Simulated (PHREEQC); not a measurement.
Part of a PHREEQC output (ion-association model, wateq4f.dat) (species under 1e-09 mol/kgw left out):

```
Initial solution 1.

-----------------------------Solution composition------------------------------

	Elements           Molality       Moles

	Ca                2.800e-04   2.800e-04
	Cl                3.100e-03   3.100e-03
	K                 3.100e-03   3.100e-03
	Na                5.000e-04   5.000e-04
	P                 2.500e-04   2.500e-04
	S(6)              2.800e-04   2.800e-04

----------------------------Description of solution----------------------------

                                       pH  =   8.418      Charge balance
                                       pe  =   4.000
                        Activity of water  =   1.000
                 Ionic strength (mol/kgw)  =   4.824e-03
                       Mass of water (kg)  =   1.000e+00
                 Total alkalinity (eq/kg)  =   2.500e-04
                       Temperature (°C)  =  20.00
                  Electrical balance (eq)  =   1.682e-13
 Percent error, 100*(Cat-|An|)/(Cat+|An|)  =   0.00
                               Iterations  =   9
                                  Total H  = 1.110127e+02
                                  Total O  = 5.550834e+01

----------------------------Distribution of species----------------------------

                                               Log       Log       Log    mole V
   Species          Molality    Activity  Molality  Activity     Gamma  cm³/mol

   OH-             1.914e-06   1.776e-06    -5.718    -5.751    -0.033     (0)
   H+              4.089e-09   3.823e-09    -8.388    -8.418    -0.029      0.00
   H2O             5.551e+01   9.999e-01     1.744    -0.000     0.000     18.05
Ca            2.800e-04
   Ca+2            2.490e-04   1.865e-04    -3.604    -3.729    -0.125     (0)
   CaHPO4          1.487e-05   1.489e-05    -4.828    -4.827     0.000     (0)
   CaPO4-          8.996e-06   8.371e-06    -5.046    -5.077    -0.031     (0)
   CaSO4           7.114e-06   7.122e-06    -5.148    -5.147     0.000     (0)
   CaH2PO4+        4.717e-08   4.389e-08    -7.326    -7.358    -0.031     (0)
   CaOH+           8.693e-09   8.096e-09    -8.061    -8.092    -0.031     (0)
Cl            3.100e-03
   Cl-             3.100e-03   2.877e-03    -2.509    -2.541    -0.032     (0)
K             3.100e-03
   K+              3.095e-03   2.872e-03    -2.509    -2.542    -0.032     (0)
   KSO4-           3.982e-06   3.706e-06    -5.400    -5.431    -0.031     (0)
   KHPO4-          9.634e-07   8.965e-07    -6.016    -6.047    -0.031     (0)
Na            5.000e-04
   Na+             4.994e-04   4.641e-04    -3.302    -3.333    -0.032     (0)
   NaSO4-          4.857e-07   4.519e-07    -6.314    -6.345    -0.031     (0)
   NaHPO4-         1.557e-07   1.448e-07    -6.808    -6.839    -0.031     (0)
P             2.500e-04
   HPO4-2          2.140e-04   1.601e-04    -3.670    -3.796    -0.126     (0)
   CaHPO4          1.487e-05   1.489e-05    -4.828    -4.827     0.000     (0)
   H2PO4-          1.090e-05   1.014e-05    -4.963    -4.994    -0.031     (0)
   CaPO4-          8.996e-06   8.371e-06    -5.046    -5.077    -0.031     (0)
   KHPO4-          9.634e-07   8.965e-07    -6.016    -6.047    -0.031     (0)
   NaHPO4-         1.557e-07   1.448e-07    -6.808    -6.839    -0.031     (0)
   CaH2PO4+        4.717e-08   4.389e-08    -7.326    -7.358    -0.031     (0)
   PO4-3           3.278e-08   1.705e-08    -7.484    -7.768    -0.284     (0)
S(6)          2.800e-04
   SO4-2           2.684e-04   2.007e-04    -3.571    -3.698    -0.126     (0)
   CaSO4           7.114e-06   7.122e-06    -5.148    -5.147     0.000     (0)
   KSO4-           3.982e-06   3.706e-06    -5.400    -5.431    -0.031     (0)
   NaSO4-          4.857e-07   4.519e-07    -6.314    -6.345    -0.031     (0)

------------------------------Saturation indices-------------------------------

  Phase               SI** log IAP   log K(293 K,   1 atm)

  Gypsum           -2.85     -7.43   -4.58  CaSO4:2H2O
  H2(g)           -24.84    -27.96   -3.13  H2
  H2O(g)           -1.64     -0.00    1.64  H2O
  Halite           -7.45     -5.87    1.57  NaCl
  Hydroxyapatite    6.61      3.64   -2.97  Ca5(PO4)3OH
  Mirabilite       -9.01    -10.36   -1.35  Na2SO4:10H2O
  O2(g)           -35.24    -38.09   -2.85  O2
  Portlandite     -10.08     13.11   23.19  Ca(OH)2
  Thenardite      -10.19    -10.36   -0.17  Na2SO4

**For a gas, SI = log10(fugacity). Fugacity = pressure * phi / 1 atm.
  For ideal gases, phi = 1.
```

Question: What share of the Ca does its main species hold, and what mean charge does dissolved Ca carry?

Answer: Ca+2 holds 89 % of the Ca; over all its species the charge per Ca is 1.75.

This is a speciation only: nothing precipitates in the calculation. Saturation is exceeded, for instance for Hydroxyapatite; the values hold only as long as no solid forms. H3PO4, which wateq4f.dat lacks, is added to it with the constant of phreeqc.dat. Rows of some solids may be left out of the saturation table. The pe isn't typed and stays at its default of 4, so the indices of metals, sulfur and redox gases mean little.
